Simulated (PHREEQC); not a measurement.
Synthetic water in mg/kgw, 25 °C, pH 6.67, pe 12.7:

```json
[
 {"constituent": "Na", "mg/kgw": "0.271"},
 {"constituent": "K", "mg/kgw": "0.000318"},
 {"constituent": "Ca", "mg/kgw": "0.179"},
 {"constituent": "Mg", "mg/kgw": "0.0139"},
 {"constituent": "Cl", "mg/kgw": "0.148"},
 {"constituent": "S(6) as SO4", "mg/kgw": "0.153"},
 {"constituent": "Alkalinity as HCO3", "mg/kgw": "0.883"},
 {"constituent": "Ba", "mg/kgw": "0.0622"},
 {"constituent": "N(5) as NO3", "mg/kgw": "0.0105"},
 {"constituent": "Si as SiO2", "mg/kgw": "0.00444"},
 {"constituent": "Ni", "mg/kgw": "0.000222"}
]
```

Cl is adjusted to close the charge balance.
Valence states are taken as typed.

Model: ion-association model, wateq4f.dat, run in PHREEQC.

```
quantity                before     after
--------------------  --------  --------
CO2 (mol/kgw)          6.99e-6   2.17e-6
CO3-2 (mol/kgw)        3.27e-9   1.02e-8
MgSO4 (mol/kgw)       2.02e-10  2.02e-10
MgHCO3+ (mol/kgw)     9.54e-11  9.36e-11
NiCO3 (mol/kgw)       8.49e-11  2.52e-10
H3SiO4- (mol/kgw)     5.13e-11  1.62e-10
SI of Barite (BaSO4)     -2.19     -2.19
SI of Quartz (SiO2)      -3.15     -3.15
```

### Question
Which change was made?
A. Si from 0.00444 to 0.0133 mg/kgw
B. pH from 6.67 to 7.17 at the same alkalinity
C. Mg from 0.0139 to 0.0278 mg/kgw

### Answer
B, pH from 6.67 to 7.17 at the same alkalinity

This is a speciation only: nothing precipitates in the calculation.
